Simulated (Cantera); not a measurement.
Mixture: 4.78 % CH4, 0.253 % CO, 15.6 % O2, 67.4 % N2, 11.9 % CO2, at 2600000 Pa, adiabatic and at constant volume. Ignition delay is the time to a rise of 400 K.

Model: GRI-Mech 3.0 (53 species, 325 reactions), integrated in Cantera. The pressure lies above the range GRI-Mech 3.0 was tuned for (to about 10 atm).

At T0 = 1350 K, what is the delay, and which 8 reactions control it most (d ln τ / d ln k, from doubling and halving each rate constant)?

The delay is 0.352 ms.
| reaction | d ln τ / d ln k | faster rate |
|---|---|---|
| 2 CH3 (+M) <=> C2H6 (+M) | 0.55 | lengthens it |
| CH3 + HO2 <=> CH3O + OH | -0.51 | shortens it |
| CH3 + O2 <=> CH3O + O | -0.40 | shortens it |
| CH2O + O2 <=> HCO + HO2 | -0.27 | shortens it |
| CH3 + O2 <=> CH2O + OH | -0.23 | shortens it |
| H + O2 <=> O + OH | -0.20 | shortens it |
| CH4 + H <=> CH3 + H2 | 0.19 | lengthens it |
| 2 HO2 <=> H2O2 + O2 | 0.16 | lengthens it |
